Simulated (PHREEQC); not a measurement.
Make-up at 89 °C: 0.061 mol H3AsO3 and 0.0065 mol NaHCO3 per kg of water. Closed to the air; pH follows from the charge balance.

All values are PHREEQC results (ion-association model, wateq4f.dat), not measurements.

```
quantity                   before    after
------------------------  -------  -------
pH                           6.74     6.93
ionic strength (mol/kgw)  0.00649  0.00649
HCO3- (mol/kgw)           0.00466  0.00537
CO2 (mol/kgw)             0.00182  0.00111
H2AsO3- (mol/kgw)         0.00181  0.00110
NaHCO3 (mol/kgw)          1.40e-5  1.64e-5
SI of Arsenolite (As2O3)    -2.00    -1.54
SI of Nahcolite (NaHCO3)    -4.54    -4.24
```

Task: Which change was made?
(A) H3AsO3 from 0.061 to 0.0549 mol/kgw
(B) temperature from 89 to 55 °C
(C) NaHCO3 from 0.0065 to 0.00975 mol/kgw
(D) NaHCO3 from 0.0065 to 0.00585 mol/kgw
(E) NaHCO3 from 0.0065 to 0.00325 mol/kgw

Result: B, temperature from 89 to 55 °C

Precipitation was switched off in this run. Away from 25 °C the constants follow the database's enthalpies or fits; those with neither stay at their 25 °C values.
